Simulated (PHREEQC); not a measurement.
Part of a PHREEQC output (ion-association model, phreeqc.dat) (species under 1e-09 mol/kgw left out):

```
Initial solution 1.

-----------------------------Solution composition------------------------------

	Elements           Molality       Moles

	Al                9.100e-05   9.100e-05
	Br                6.100e-03   6.100e-03
	Cl                5.227e-02   5.227e-02
	Mg                2.600e-02   2.600e-02

----------------------------Description of solution----------------------------

                                       pH  =   2.301      Charge balance
                                       pe  =   4.000
    Specific Conductance (µS/cm,  72°C)  = 16696
                        Density (g/cm³)  =   0.97904
                               Volume (L)  =   1.02446
                        Activity of water  =   0.998
                 Ionic strength (mol/kgw)  =   8.464e-02
                       Mass of water (kg)  =   1.000e+00
                 Total alkalinity (eq/kg)  =  -6.100e-03
                       Temperature (°C)  =  72.00
                  Electrical balance (eq)  =   1.629e-15
 Percent error, 100*(Cat-|An|)/(Cat+|An|)  =   0.00
                               Iterations  =  14
                                  Total H  = 1.110185e+02
                                  Total O  = 5.550622e+01

----------------------------Distribution of species----------------------------

                                               Log       Log       Log    mole V
   Species          Molality    Activity  Molality  Activity     Gamma  cm³/mol

   H+              6.101e-03   4.997e-03    -2.215    -2.301    -0.087      0.00
   H2O             5.551e+01   9.985e-01     1.744    -0.001     0.000     18.45
Al            9.100e-05
   Al+3            8.970e-05   1.488e-05    -4.047    -4.827    -0.780    -44.38
   AlOH+2          1.281e-06   4.795e-07    -5.892    -6.319    -0.427    -28.96
   Al(OH)2+        2.172e-08   1.699e-08    -7.663    -7.770    -0.107     (0)
Br            6.100e-03
   Br-             6.100e-03   4.563e-03    -2.215    -2.341    -0.126     25.25
Cl            5.227e-02
   Cl-             5.227e-02   3.975e-02    -1.282    -1.401    -0.119     18.06
Mg            2.600e-02
   Mg+2            2.600e-02   1.018e-02    -1.585    -1.992    -0.407    -22.77

------------------------------Saturation indices-------------------------------

  Phase               SI** log IAP   log K(345 K,   1 atm)

  Al(OH)3(a)       -6.08      2.07    8.15  Al(OH)3
  Gibbsite         -3.76      2.07    5.83  Al(OH)3
  H2(g)           -12.79    -15.93   -3.13  H2
  H2O(g)           -0.48     -0.00    0.48  H2O
  O2(g)           -44.33    -47.42   -3.09  O2

**For a gas, SI = log10(fugacity). Fugacity = pressure * phi / 1 atm.
  For ideal gases, phi = 1.
```

### Question
What share of the Al does its main species hold, and what mean charge does dissolved Al carry?

### Answer
Al+3 holds 99 % of the Al; over all its species the charge per Al is 2.99.

No solid was allowed to form. Away from 25 °C the constants follow the database's enthalpies or fits; those with neither stay at their 25 °C values. Rows of some solids may be left out of the saturation table. The pe isn't typed and stays at its default of 4, so the indices of metals, sulfur and redox gases mean little. Solids whose constants lack an enthalpy keep their 25 °C log K in the table.
